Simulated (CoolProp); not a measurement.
A single-stage vapour-compression cycle with the fluid: evaporating at 295.15 K (dew point), condensing at 320.15 K (bubble point), superheat 5 K, subcooling 0 K, compressor efficiency 0.9, no pressure losses. The same conditions are run with several fluids, on thermodynamics alone (safety and materials aside).

Model: reference Helmholtz-energy equation of state of each fluid (neopentane: Lemmon 2006; hydrogen sulfide: Lemmon 2006; n-perfluoropentane: Gao 2022; R227EA: Lemmon 2016; carbonyl sulfide: Lemmon 2006; R1234yf: Lemmon 2022), in CoolProp.

```csv
fluid,cooling COP,pressure ratio,discharge temperature (K),refrigerating effect (kJ/kg),volumetric capacity (kJ/m³)
neopentane,9.39,2.11,320.1,255,1220
hydrogen sulfide,8.83,1.78,351.8,371,11300
n-perfluoropentane,8.83,2.41,320.2,70.2,651
R227EA,8.70,2.05,320.1,87.3,2800
carbonyl sulfide,9.04,1.79,344.0,217,7290
R1234yf,8.74,1.93,324.2,117,3950
```

The compression ends wet for: neopentane; n-perfluoropentane; R227EA.
